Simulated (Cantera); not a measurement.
Cantera with NASA thermochemical tables; ideal gases at 1 bar, condensed phases pure. Values are per mole of reaction as written; species without (g) are pure solids or liquids, kept so even where they would boil at 1 bar.

Task: Between 300 and 1048 K, where is each reaction favourable under standard conditions?
- TiCl4(g) + 2 H(g) = TiCl2 + 2 HCl(g)

Result: 
- TiCl4(g) + 2 H(g) = TiCl2 + 2 HCl(g): ΔG° is -336 kJ at 300 K and -239 kJ at 1048 K; it stays negative (K > 1). ΔH° is -377 kJ and ΔS° -132 J/K at 1048 K.
